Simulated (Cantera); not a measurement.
A Cantera script and what it prints.

```python
import numpy as np
import cantera as ct

gas_names = """
    C CCL CCL2 CCL3 CCL4 CH CHCL CHCL3 CH2 CH2CL2 CH3 CH3CL CH4 C2 C2CL2 C2CL4 C2CL6 C2H C2HCL
    C2H2,acetylene C2H2,vinylidene C2H3,vinyl C2H4 C2H5 C2H6 C3 C3H3,propargyl C3H4,allene C3H4,propyne
    C3H4,cyclo- C3H5,allyl C3H6,propylene C3H6,cyclo- C3H7,n-propyl C3H7,i-propyl C3H8 C4 C4H2
    C4H4,1,3-cyclo- C4H6,butadiene C4H6,2-butyne C4H6,cyclo- C4H8,1-butene C4H8,cis2-buten
    C4H8,tr2-butene C4H8,isobutene C4H8,cyclo- C4H9,n-butyl C4H9,i-butyl C4H9,s-butyl C4H9,t-butyl
    C4H10,isobutane C4H10,n-butane C5 C5H6,1,3cyclo- C5H8,cyclo- C5H10,1-pentene C5H10,cyclo-
    C5H11,pentyl C5H11,t-pentyl C5H12,n-pentane C5H12,i-pentane CH3C(CH3)2CH3 C6H2 C6H5,phenyl C6H6
    C6H10,cyclo- C6H12,1-hexene C6H12,cyclo- C6H13,n-hexyl C7H7,benzyl C7H8 C7H14,1-heptene
    C7H15,n-heptyl C7H16,n-heptane C8H8,styrene C8H10,ethylbenz C8H16,1-octene C8H17,n-octyl
    C8H18,isooctane C8H18,n-octane C9H19,n-nonyl C10H8,naphthale C10H21,n-decyl C12H9,o-bipheny
    C12H10,bipheny CL CL2 H HCL H2 Si SiC SiC2 SiC4H12 SiCL SiCL2 SiCL3 SiCL4 SiH SiHCL3 SiH2 SiH2CL2
    SiH3 SiH3CL SiH4 Si2 Si2C Si3
""".split()
cond_names = """
    C(gr) C6H6(L) C7H8(L) C8H18(L),n-octa Si(cr) Si(L) SiC(b)
""".split()


def load(file, names, dense=False):
    # The tables refer to 1 bar. Condensed volumes are neglected.
    table = {s.name: s for s in ct.Species.list_from_file(file)}
    out = []
    for n in names:
        d = dict(table[n].input_data)
        d["thermo"] = dict(d["thermo"], **{"reference-pressure": 1e5})
        if dense:
            d["equation-of-state"] = {"model": "constant-volume", "density": "1e6 g/cm^3"}
        out.append(ct.Species.from_dict(d))
    return out


gas = ct.Solution(thermo="ideal-gas", species=load("nasa_gas.yaml", gas_names))
cond = {s.name: ct.Solution(thermo="fixed-stoichiometry", species=[s], name=s.name)
        for s in load("nasa_condensed.yaml", cond_names, dense=True)}
atoms = {
    'SiH2Cl2': {'Si': 1, 'H': 2, 'CL': 2},
    'C2H2': {'C': 2, 'H': 2},
    'H2': {'H': 2},
    'HCl': {'H': 1, 'CL': 1},
}
top_T = {'C(gr)': 4500, 'SiC(b)': 3050}  # K; cautious upper limits of use, not melting points


def equilibrate(T, P, feed):
    n = {}
    for name, mol in feed.items():
        for a, k in atoms[name].items():
            n[a] = n.get(a, 0.0) + k * mol
    gas.TPX = T, P, n
    mass = sum(n.values()) * gas.mean_molecular_weight
    gas.equilibrate("TP")
    valid = [c for c in cond.values() if c.min_temp <= T <= top_T.get(c.name, c.max_temp)]
    mix = ct.Mixture([(gas, mass / gas.mean_molecular_weight)] + [(c, 0.0) for c in valid])
    mix.T, mix.P = T, P
    mix.equilibrate("TP", solver="vcs", rtol=1e-11, max_steps=5000)
    return mix


results = []
feed = {'SiH2Cl2': 1, 'C2H2': 0.15, 'H2': 200, 'HCl': 0.81}  # mol
P = 54000  # Pa
for T in [1200, 1300, 1400, 1500, 1600, 1700, 1800, 1900, 2000, 2100, 2200, 2300]:
    mix = equilibrate(T, P, feed)
    results.append((T, P, feed, dict(zip(mix.species_names, mix.species_moles))))

top = {s: max(r[3][s] / sum(r[3][g] for g in gas_names) for r in results) for s in gas_names}
cols = sorted((s for s in top if top[s] > 1e-05), key=lambda s: -top[s])[:7]
seen = [c for c in cond_names if any(r[3].get(c, 0) > 1e-12 for r in results)]
print("log10 of partial pressures in bar; condensed amounts in mol")
print(f"{'T/K':>10s}" + "".join(f"{s[:9]:>10s}" for s in cols + seen))
for T, P, feed, n in results:
    ng = sum(n[g] for g in gas_names)
    print(f"{T:10.4g}" + "".join(f"{np.log10(max(n[s] / ng * P / 1e5, 1e-99)):10.3f}" for s in cols)
          + "".join(f"{n.get(c, 0):10.4g}" for c in seen))
```

Result:

```
log10 of partial pressures in bar; condensed amounts in mol
       T/K        H2       HCL         H        Si     SiCL2       SiH      SiH2    Si(cr)     Si(L)    SiC(b)
      1200    -0.273    -2.219    -6.841   -11.858    -3.792   -10.818    -8.198    0.5034         0    0.2972
      1300    -0.273    -2.174    -6.093   -10.364    -3.649    -9.581    -7.390    0.5744         0    0.2975
      1400    -0.273    -2.164    -5.450    -9.085    -3.586    -8.523    -6.697    0.5889         0    0.2978
      1500    -0.273    -2.164    -4.891    -7.978    -3.547    -7.608    -6.098    0.5881         0     0.298
      1600    -0.273    -2.165    -4.401    -7.011    -3.518    -6.809    -5.574     0.583         0    0.2982
      1700    -0.273    -2.165    -3.968    -6.168    -3.503    -6.116    -5.122         0    0.5778    0.2983
      1800    -0.274    -2.161    -3.583    -5.498    -3.557    -5.578    -4.798         0    0.5874     0.298
      1900    -0.274    -2.157    -3.237    -4.899    -3.608    -5.098    -4.508         0    0.5871    0.2974
      2000    -0.275    -2.155    -2.926    -4.361    -3.656    -4.667    -4.249         0    0.5686     0.296
      2100    -0.276    -2.154    -2.644    -3.875    -3.702    -4.278    -4.014         0    0.5118    0.2914
      2200    -0.277    -2.155    -2.388    -3.433    -3.747    -3.926    -3.803         0    0.3734    0.2763
      2300    -0.281    -2.158    -2.154    -3.031    -3.792    -3.606    -3.612         0   0.06428    0.2297
```

Cantera equilibrium calculation (NASA polynomials, part measured and part estimated; ideal gas, pure solids and liquids). Mutual solubility and eutectic melting of coexisting phases are not modelled. The tables' values for SiCl, SiCl3 are old estimates; treat these amounts as uncertain. Gases not in the tables: Si2H6 and higher silanes.
